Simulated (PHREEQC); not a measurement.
Part of a PHREEQC output (ion-association model, phreeqc.dat) (species under 1e-09 mol/kgw left out):

```
Initial solution 1.

-----------------------------Solution composition------------------------------

	Elements           Molality       Moles

	B                 1.800e-03   1.800e-03
	Cl                1.520e-02   1.520e-02
	Cu(2)             7.600e-03   7.600e-03
	F                 7.200e-03   7.200e-03
	Na                1.140e-04   1.140e-04
	S(6)              5.700e-05   5.700e-05

----------------------------Description of solution----------------------------

                                       pH  =   2.869      Charge balance
                                       pe  =   4.000
    Specific Conductance (µS/cm,  75°C)  = 4885
                        Density (g/cm³)  =   0.97589
                               Volume (L)  =   1.02600
                        Activity of water  =   0.999
                 Ionic strength (mol/kgw)  =   2.205e-02
                       Mass of water (kg)  =   1.000e+00
                 Total alkalinity (eq/kg)  =  -7.200e-03
                       Temperature (°C)  =  75.00
                  Electrical balance (eq)  =  -5.998e-12
 Percent error, 100*(Cat-|An|)/(Cat+|An|)  =  -0.00
                               Iterations  =   9
                                  Total H  = 1.110230e+02
                                  Total O  = 5.551083e+01

----------------------------Distribution of species----------------------------

                                               Log       Log       Log    mole V
   Species          Molality    Activity  Molality  Activity     Gamma  cm³/mol

   H+              1.544e-03   1.352e-03    -2.811    -2.869    -0.058      0.00
   H2O             5.551e+01   9.995e-01     1.744    -0.000     0.000     18.48
B             1.800e-03
   H3BO3           1.374e-03   1.381e-03    -2.862    -2.860     0.002     41.59
   BF4-            2.646e-04   2.256e-04    -3.577    -3.647    -0.069     (0)
   BF2(OH)2-       1.018e-04   8.681e-05    -3.992    -4.061    -0.069     (0)
   BF3OH-          5.920e-05   5.047e-05    -4.228    -4.297    -0.069     (0)
   BF(OH)3-        8.660e-07   7.384e-07    -6.062    -6.132    -0.069     (0)
   H2BO3-          1.505e-09   1.284e-09    -8.822    -8.892    -0.069     (0)
Cl            1.520e-02
   Cl-             1.409e-02   1.198e-02    -1.851    -1.922    -0.071     17.75
   CuCl+           1.088e-03   9.263e-04    -2.963    -3.033    -0.070     -6.70
   CuCl2           9.421e-06   9.468e-06    -5.026    -5.024     0.002     64.77
   CuCl3-          1.009e-09   8.595e-10    -8.996    -9.066    -0.070     (0)
Cu(2)         7.600e-03
   Cu+2            6.391e-03   3.530e-03    -2.194    -2.452    -0.258    -27.57
   CuCl+           1.088e-03   9.263e-04    -2.963    -3.033    -0.070     -6.70
   CuF+            9.572e-05   8.161e-05    -4.019    -4.088    -0.069     (0)
   CuSO4           1.630e-05   1.638e-05    -4.788    -4.786     0.002     16.71
   CuCl2           9.421e-06   9.468e-06    -5.026    -5.024     0.002     64.77
   Cu2(OH)2+2      3.957e-08   2.091e-08    -7.403    -7.680    -0.277     (0)
   CuOH+           3.064e-08   2.609e-08    -7.514    -7.584    -0.070     (0)
   CuCl3-          1.009e-09   8.595e-10    -8.996    -9.066    -0.070     (0)
F             7.200e-03
   HF              4.612e-03   4.636e-03    -2.336    -2.334     0.002     13.82
   F-              1.011e-03   8.580e-04    -2.995    -3.067    -0.071     -2.24
   BF4-            2.646e-04   2.256e-04    -3.577    -3.647    -0.069     (0)
   BF2(OH)2-       1.018e-04   8.681e-05    -3.992    -4.061    -0.069     (0)
   CuF+            9.572e-05   8.161e-05    -4.019    -4.088    -0.069     (0)
   BF3OH-          5.920e-05   5.047e-05    -4.228    -4.297    -0.069     (0)
   HF2-            2.024e-05   1.726e-05    -4.694    -4.763    -0.069     22.56
   BF(OH)3-        8.660e-07   7.384e-07    -6.062    -6.132    -0.069     (0)
   NaF             4.788e-08   4.813e-08    -7.320    -7.318     0.002      8.38
Na            1.140e-04
   Na+             1.139e-04   9.747e-05    -3.943    -4.011    -0.068      0.17
   NaF             4.788e-08   4.813e-08    -7.320    -7.318     0.002      8.38
   NaSO4-          1.262e-08   1.084e-08    -7.899    -7.965    -0.066     10.89
S(6)          5.700e-05
   SO4-2           3.142e-05   1.691e-05    -4.503    -4.772    -0.269     16.04
   CuSO4           1.630e-05   1.638e-05    -4.788    -4.786     0.002     16.71
   HSO4-           9.270e-06   7.904e-06    -5.033    -5.102    -0.069     41.51
   NaSO4-          1.262e-08   1.084e-08    -7.899    -7.965    -0.066     10.89

------------------------------Saturation indices-------------------------------

  Phase               SI** log IAP   log K(348 K,   1 atm)

  H2(g)           -13.94    -17.07   -3.13  H2
  H2O(g)           -0.42     -0.00    0.42  H2O
  Halite           -7.54     -5.93    1.60  NaCl
  O2(g)           -41.32    -44.42   -3.10  O2

**For a gas, SI = log10(fugacity). Fugacity = pressure * phi / 1 atm.
  For ideal gases, phi = 1.
```

Question: What share of the S does its main species hold, and what mean charge does dissolved S carry?

Answer: SO4-2 holds 55 % of the S; over all its species the charge per S is -1.27.

No solid was allowed to form. Constants without temperature data keep their 25 °C values here. Real BF4- forms and hydrolyses slowly; the run takes it at equilibrium. Rows of some solids may be left out of the saturation table. The pe isn't typed and stays at its default of 4, so the indices of metals, sulfur and redox gases mean little. The printed conductance leaves out ions that have no diffusion coefficient in the database. Solids whose constants lack an enthalpy keep their 25 °C log K in the table.
